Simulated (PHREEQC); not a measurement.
0.29 g of hydrous ferric oxide (600 m²/g; 0.2 weak and 0.005 strong sites per Fe, Dzombak-Morel constants, diffuse double layer) in 1 kg of water with 0.3 mol/kgw of an inert sodium salt and 0.12 mmol/kgw CdCl2, at 25 °C; the pH is set by adding NaOH or the inert anion's acid. Oxygen alone is held at its pressure in air (log pO2 = -0.68). The system is closed to CO2. Precipitation was switched off in this run.

Model: ion-association model, wateq4f.dat, run in PHREEQC.

Task: Predict Cd sorbed (%) at pH = 3.67, 6.33.

Result: 
| pH | Cd sorbed (%) |
|---|---|
| 3.67 | 0.0 |
| 6.33 | 13.5 |

Complexes and solids missing from the database can't appear. The oxide is taken as insoluble; below pH 4 it would dissolve.
